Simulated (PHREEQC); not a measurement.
PHREEQC input (ion-association model, phreeqc.dat):

```
SOLUTION 1
  temp 20
  units mol/kgw
  pH 7 charge
  S(-2) 0.0021
  Cl 0.022031
  Zn 0.011
END
```

Output (species under 1e-12 mol/kgw left out):

```
Initial solution 1.

-----------------------------Solution composition------------------------------

	Elements           Molality       Moles

	Cl                2.203e-02   2.203e-02
	S(-2)             2.100e-03   2.100e-03
	Zn                1.100e-02   1.100e-02

----------------------------Description of solution----------------------------

                                       pH  =   2.783      Charge balance
                                       pe  =   4.000
    Specific Conductance (µS/cm,  20°C)  = 2585
                        Density (g/cm³)  =   0.99962
                               Volume (L)  =   1.00196
                        Activity of water  =   0.999
                 Ionic strength (mol/kgw)  =   3.161e-02
                       Mass of water (kg)  =   1.000e+00
                 Total alkalinity (eq/kg)  =  -3.100e-05
                       Temperature (°C)  =  20.00
                  Electrical balance (eq)  =   1.401e-10
 Percent error, 100*(Cat-|An|)/(Cat+|An|)  =   0.00
                               Iterations  =   9
                                  Total H  = 1.110167e+02
                                  Total O  = 5.550622e+01

----------------------------Distribution of species----------------------------

                                               Log       Log       Log    mole V
   Species          Molality    Activity  Molality  Activity     Gamma  cm³/mol

   H+              1.890e-03   1.650e-03    -2.724    -2.783    -0.059      0.00
   OH-             4.926e-12   4.148e-12   -11.308   -11.382    -0.075     -4.16
   H2O             5.551e+01   9.994e-01     1.744    -0.000     0.000     18.05
Cl            2.203e-02
   Cl-             2.178e-02   1.838e-02    -1.662    -1.736    -0.074     18.04
   ZnCl+           2.420e-04   2.046e-04    -3.616    -3.689    -0.073    -19.19
   ZnCl2           3.830e-06   3.858e-06    -5.417    -5.414     0.003    112.53
   ZnCl3-          9.129e-08   7.718e-08    -7.040    -7.113    -0.073     16.35
   ZnOHCl          1.894e-09   1.908e-09    -8.723    -8.719     0.003     (0)
   ZnCl4-2         1.297e-09   6.829e-10    -8.887    -9.166    -0.279    145.05
S(-2)         2.100e-03
   Zn(HS)2         9.292e-04   9.360e-04    -3.032    -3.029     0.003     (0)
   H2S             2.415e-04   2.433e-04    -3.617    -3.614     0.003     37.14
   HS-             1.712e-08   1.441e-08    -7.767    -7.841    -0.075     20.48
   Zn(HS)3-        2.299e-10   1.950e-10    -9.638    -9.710    -0.072     (0)
Zn            1.100e-02
   Zn+2            9.825e-03   5.174e-03    -2.008    -2.286    -0.279    -24.62
   Zn(HS)2         9.292e-04   9.360e-04    -3.032    -3.029     0.003     (0)
   ZnCl+           2.420e-04   2.046e-04    -3.616    -3.689    -0.073    -19.19
   ZnCl2           3.830e-06   3.858e-06    -5.417    -5.414     0.003    112.53
   ZnCl3-          9.129e-08   7.718e-08    -7.040    -7.113    -0.073     16.35
   ZnOH+           2.756e-09   2.337e-09    -8.560    -8.631    -0.072     (0)
   ZnOHCl          1.894e-09   1.908e-09    -8.723    -8.719     0.003     (0)
   ZnCl4-2         1.297e-09   6.829e-10    -8.887    -9.166    -0.279    145.05
   Zn(HS)3-        2.299e-10   1.950e-10    -9.638    -9.710    -0.072     (0)

------------------------------Saturation indices-------------------------------

  Phase               SI** log IAP   log K(293 K,   1 atm)

  H2(g)           -13.61    -16.69   -3.09  H2
  H2O(g)           -1.63     -0.00    1.63  H2O
  H2S(g)           -2.62    -10.62   -8.00  H2S
  O2(g)           -57.78    -60.64   -2.85  O2
  Sphalerite        4.38     -7.34  -11.72  ZnS
  Sulfur            4.95      9.95    5.00  S
  Zn(OH)2(e)       -8.22      3.28   11.50  Zn(OH)2

**For a gas, SI = log10(fugacity). Fugacity = pressure * phi / 1 atm.
  For ideal gases, phi = 1.
```

No solid was allowed to form. The solution is supersaturated, for example in Sphalerite (slow to form), so a real one may precipitate; this is no full list. Rows of some solids may be left out of the saturation table. The pe isn't typed and stays at its default of 4, so the indices of metals, sulfur and redox gases mean little.
